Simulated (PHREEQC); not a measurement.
A solution holds 0.052 mol/kgw CuSO4, 0.021 mol/kgw HCl and 0.00047 mol/kgw KCl, at 79 °C. Closed to the air; pH follows from the charge balance.

Model: ion-association model, wateq4f.dat, run in PHREEQC.

Question: Give the saturation index SI = log(IAP/K) of Cu(OH)2 (Cu(OH)2), Tenorite (CuO), Atacamite (Cu2(OH)3Cl), Chalcanthite (CuSO4:5H2O), before anything precipitates. Which could form?

Answer: Cu(OH)2 -4.26; Tenorite -3.24; Atacamite -4.14; Chalcanthite -1.72. All of them are undersaturated. (pH 2.33.)

At this temperature some constants are extrapolated from 25 °C, and those without enthalpy data are left unchanged.

A positive SI says that a solid can form, not how fast.
